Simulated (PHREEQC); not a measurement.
H3PO4 is added in steps, without added water, to 1 kg of water holding 7.6 mmol/kgw Na2SO4, at 5 °C. O2 is buffered at 0.21 atm. No CO2 enters from the air. Solids allowed: Mirabilite. Others were left out.

Base run: PHREEQC, ion-association model, wateq4f.dat. Each further column changes one thing. The table gives pH.

| H3PO4 added (mol) | base | Na2SO4 from 0.0076 to 0.00152 mol/kgw | Na2SO4 replaced by NaAsO2 at the same molality | 0.00013 mol/kgw Pb(NO3)2 added | no solid may form |
|---|---|---|---|---|---|
| 0 | 7.41 | 7.38 | … | 6.66 | 7.41 |
| 0.0007625 | 3.30 | 3.20 | 10.05 | … | 3.30 |
| 0.001271 | 3.09 | 3.00 | 9.75 | … | 3.09 |
| 0.002033 | 2.90 | 2.82 | 9.39 | 2.90 | 2.90 |
| 0.002796 | 2.77 | 2.70 | 9.02 | 2.77 | 2.77 |
| 0.003304 | 2.71 | 2.64 | 8.67 | 2.71 | 2.71 |
| 0.004067 | 2.63 | 2.56 | 7.80 | 2.63 | 2.63 |
| 0.004829 | 2.57 | 2.50 | 7.24 | 2.57 | 2.57 |
| 0.005338 | 2.53 | 2.47 | 6.99 | 2.53 | 2.53 |
| 0.0061 | 2.48 | 2.42 | … | 2.48 | 2.48 |

Problem. Some entries are withheld; supply them.

Solution. 
- 0, Na2SO4 replaced by NaAsO2 at the same molality: 11.01
- 0.0007625, 0.00013 mol/kgw Pb(NO3)2 added: 3.29
- 0.001271, 0.00013 mol/kgw Pb(NO3)2 added: 3.08
- 0.0061, Na2SO4 replaced by NaAsO2 at the same molality: 6.64

H3PO4, which wateq4f.dat lacks, is added to it with the constant of phreeqc.dat. Constants without temperature data keep their 25 °C values here. The database has no phosphate complexes of Pb. Solids allowed in the column 'Na2SO4 replaced by NaAsO2 at the same molality': Arsenolite. Solids allowed in the column '0.00013 mol/kgw Pb(NO3)2 added': Litharge, Anglesite, Hxypyromorphite, Larnakite, Mirabilite.
